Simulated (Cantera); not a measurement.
An adiabatic, constant-volume homogeneous reactor starts with C₂H₄ : O₂ : N₂ = 1 : 2.14 : 8.06 (molar parts), at 1375 K and 5.00 bar. Integrator tolerance rtol = 1e-08.

Model: GRI-Mech 3.0 (53 species, 325 reactions), integrated in Cantera. GRI-Mech 3.0 was tuned for natural gas; its chemistry of ethylene as a main component is partial and can be far from experiment. Above 3000 K some thermodynamic fits are extrapolated.

What does this change do: pressure from 5.00 bar to 3.20 bar?


| quantity | before | after |
|---|---|---|
| time of steepest temperature rise | 22.8 µs | 26.7 µs |
| temperature at 0.200 s | 3193 K | 3150 K |
| equilibrium temperature | 3193 K | 3150 K |
| x(C₂H₄) at 0.200 s | <1e-12 (gas-phase equilibrium <1e-12) | <1e-12 (gas-phase equilibrium <1e-12) |
| x(O₂) at 0.200 s | 0.00401 (gas-phase equilibrium 0.00401) | 0.00456 (gas-phase equilibrium 0.00456) |
| x(CO) at 0.200 s | 0.119 (gas-phase equilibrium 0.119) | 0.120 (gas-phase equilibrium 0.120) |
| x(H₂O) at 0.200 s | 0.107 (gas-phase equilibrium 0.107) | 0.104 (gas-phase equilibrium 0.104) |
| x(H) at 0.200 s | 0.0153 (gas-phase equilibrium 0.0153) | 0.0172 (gas-phase equilibrium 0.0172) |
| x(HCO) at 0.200 s | 1.48e-6 (gas-phase equilibrium 1.48e-6) | 1.11e-6 (gas-phase equilibrium 1.11e-6) |

What does this change do: initial temperature 1375 to 1725 K?


```csv
quantity,before,after
time of steepest temperature rise,22.8 µs,3.10 µs
temperature at 0.200 s,3193 K,3302 K
equilibrium temperature,3193 K,3302 K
x(C₂H₄) at 0.200 s,<1e-12 (gas-phase equilibrium <1e-12),<1e-12 (gas-phase equilibrium <1e-12)
x(O₂) at 0.200 s,0.00401 (gas-phase equilibrium 0.00401),0.00619 (gas-phase equilibrium 0.00619)
x(CO) at 0.200 s,0.119 (gas-phase equilibrium 0.119),0.124 (gas-phase equilibrium 0.124)
x(H₂O) at 0.200 s,0.107 (gas-phase equilibrium 0.107),0.0949 (gas-phase equilibrium 0.0949)
x(H) at 0.200 s,0.0153 (gas-phase equilibrium 0.0153),0.0231 (gas-phase equilibrium 0.0231)
x(HCO) at 0.200 s,1.48e-6 (gas-phase equilibrium 1.48e-6),1.77e-6 (gas-phase equilibrium 1.77e-6)
```
